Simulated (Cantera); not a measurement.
Feed: 1 mol TiN, 0.31 mol O2, equilibrated at 1.00 bar.

Method: chemical equilibrium by Gibbs-energy minimisation in Cantera with the NASA 1993 tables (ideal gas, pure condensed phases). Candidate condensed phases: Ti, TiN, TiO, TiO2, Ti2O3, Ti3O5, Ti4O7; 12 gas species. Mutual solubility and eutectic melting of coexisting phases are not modelled. TiN: taken at fixed stoichiometry. Equilibrium is a limit: real reactors are often held back by kinetics, nucleation or transport. All values below are at 1800 °C.

Base state: N2 1.000 (mole fractions); condensed: TiN(s) + Ti3O5(l).

### Question
What changes in the equilibrium state with this change: O2 from 0.31 to 3.9 mol?

### Answer
```csv
species,before,after
O2,<1e-9,0.848
N2,1.000,0.143
NO,4.02e-8,0.00796
O,2.02e-9,0.00106
NO2,<1e-9,2.46e-5
"TiN(s), mol",0.628,0
"Ti3O5(l), mol",0.124,0
"TiO2(rutile), mol",0,1.000
```
